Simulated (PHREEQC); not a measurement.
PHREEQC input (ion-association model, wateq4f.dat):

```
SOLUTION_MASTER_SPECIES
  Tma  Tma+  0  Tma  74.145  # tetramethylammonium, taken as a free cation
SOLUTION_SPECIES
  Tma+ = Tma+
    -log_k 0
    -gamma 4.0 0
SOLUTION 1
  temp 50
  units mol/kgw
  pH 7 charge
  Cs 0.016
  Al 0.00087
  Na 0.00087
  Cl 0.11
  Tma 0.11
END
```

Output (species under 1e-12 mol/kgw left out):

```
Initial solution 1.

-----------------------------Solution composition------------------------------

	Elements           Molality       Moles

	Al                8.700e-04   8.700e-04
	Cl                1.100e-01   1.100e-01
	Cs                1.600e-02   1.600e-02
	Na                8.700e-04   8.700e-04
	Tma               1.100e-01   1.100e-01

----------------------------Description of solution----------------------------

                                       pH  =  11.347      Charge balance
                                       pe  =   4.000
                        Activity of water  =   0.996
                 Ionic strength (mol/kgw)  =   1.269e-01
                       Mass of water (kg)  =   1.000e+00
                 Total alkalinity (eq/kg)  =   1.948e-02
                       Temperature (°C)  =  50.00
                  Electrical balance (eq)  =  -7.874e-13
 Percent error, 100*(Cat-|An|)/(Cat+|An|)  =  -0.00
                               Iterations  =  11
                                  Total H  = 1.110319e+02
                                  Total O  = 5.552570e+01

----------------------------Distribution of species----------------------------

                                               Log       Log       Log    mole V
   Species          Molality    Activity  Molality  Activity     Gamma  cm³/mol

   OH-             1.600e-02   1.174e-02    -1.796    -1.930    -0.135     (0)
   H+              5.567e-12   4.503e-12   -11.254   -11.347    -0.092      0.00
   H2O             5.551e+01   9.957e-01     1.744    -0.002     0.000     18.23
Al            8.700e-04
   Al(OH)4-        8.700e-04   6.536e-04    -3.060    -3.185    -0.124     (0)
   Al(OH)3         9.242e-10   9.516e-10    -9.034    -9.022     0.013     (0)
Cl            1.100e-01
   Cl-             1.100e-01   8.104e-02    -0.959    -1.091    -0.133     (0)
Cs            1.600e-02
   Cs+             1.600e-02   1.214e-02    -1.796    -1.916    -0.120     (0)
Na            8.700e-04
   Na+             8.700e-04   6.605e-04    -3.060    -3.180    -0.120     (0)
Tma           1.100e-01
   Tma+            1.100e-01   8.170e-02    -0.959    -1.088    -0.129     (0)

------------------------------Saturation indices-------------------------------

  Phase               SI** log IAP   log K(323 K,   1 atm)

  Al(OH)3(a)       -3.54      5.76    9.30  Al(OH)3
  Boehmite         -1.23      5.76    6.99  AlOOH
  Diaspore          0.28      5.76    5.48  AlOOH
  Gibbsite         -1.06      5.76    6.82  Al(OH)3
  H2(g)           -30.69    -33.94   -3.25  H2
  H2O(g)           -0.92     -0.00    0.91  H2O
  Halite           -5.91     -4.27    1.63  NaCl
  O2(g)           -14.02    -17.05   -3.03  O2

**For a gas, SI = log10(fugacity). Fugacity = pressure * phi / 1 atm.
  For ideal gases, phi = 1.
```

Precipitation was switched off in this run. (CH3)4N+ isn't in the database: it is added as a free cation with an ion size of 4 Å. Constants without temperature data keep their 25 °C values here. Rows of some solids may be left out of the saturation table. The pe isn't typed and stays at its default of 4, so the indices of metals, sulfur and redox gases mean little. Solids whose constants lack an enthalpy keep their 25 °C log K in the table.
